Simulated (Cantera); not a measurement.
Standard-state values (1 bar) from the NASA 1993 polynomials, evaluated with Cantera. Values are per mole of reaction as written; species without (g) are pure solids or liquids, kept so even where they would boil at 1 bar.

2 NO2(g) + 3 Hg = 3 HgO + N2O(g)

| T (K) | ΔH° (kJ) | ΔS° (J/K) | ΔG° (kJ) | log10 K |
|---|---|---|---|---|
| 300 | -259.1 | -277.5 | -175.9 | 30.62 |
| 398 | -257.3 | -272.2 | -148.9 | 19.54 |
| 448 | -256.0 | -269.1 | -135.4 | 15.79 |
| 498 | -254.4 | -265.9 | -122.0 | 12.80 |
| 548 | … | … | … | … |
| 598 | … | … | … | … |
| 648 | -249.1 | -256.6 | -82.8 | 6.68 |
| 698 | -247.2 | -253.7 | -70.1 | 5.24 |

Problem. Some entries are withheld; supply them.

Solution. 
- 548, ΔH° (kJ): -252.8
- 548, ΔS° (J/K): -262.8
- 548, ΔG° (kJ): -108.8
- 548, log10 K: 10.37
- 598, ΔH° (kJ): -251.0
- 598, ΔS° (J/K): -259.6
- 598, ΔG° (kJ): -95.7
- 598, log10 K: 8.36
